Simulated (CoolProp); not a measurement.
A single-stage vapour-compression cycle with the fluid: evaporating at 267.15 K (dew point), condensing at 291.15 K (bubble point), superheat 5 K, subcooling 5 K, compressor efficiency 0.7, no pressure losses. The same conditions are run with several fluids, on thermodynamics alone (safety and materials aside).

Computed with CoolProp (reference Helmholtz-energy equation of state of each fluid (sulfur hexafluoride: Guder 2009; hydrogen chloride: Thol 2018; R113: Marx 1992; R245fa: Akasaka 2015; CF3OCH3 (HFE-143m): Akasaka 2012; n-perfluoropentane: Gao 2022)).

Task: Rank sulfur hexafluoride, hydrogen chloride, R113, R245fa, CF3OCH3 (HFE-143m), n-perfluoropentane by cooling COP, highest first.

Result: R113 (7.46), R245fa (7.40), CF3OCH3 (HFE-143m) (7.26), n-perfluoropentane (7.18), sulfur hexafluoride (6.45), hydrogen chloride (6.40)

| fluid | pressure ratio | discharge temperature (K) | refrigerating effect (kJ/kg) | volumetric capacity (kJ/m³) |
|---|---|---|---|---|
| sulfur hexafluoride | 1.89 | 299.9 | 72.0 | 6050 |
| hydrogen chloride | 1.83 | 332.6 | 294 | 13200 |
| R113 | 3.03 | 303.6 | 147 | 136 |
| R245fa | 2.83 | 304.0 | 188 | 457 |
| CF3OCH3 (HFE-143m) | 2.26 | 304.5 | 180 | 1770 |
| n-perfluoropentane | 2.92 | 291.2 | 85.0 | 247 |

The compression ends wet for: n-perfluoropentane.
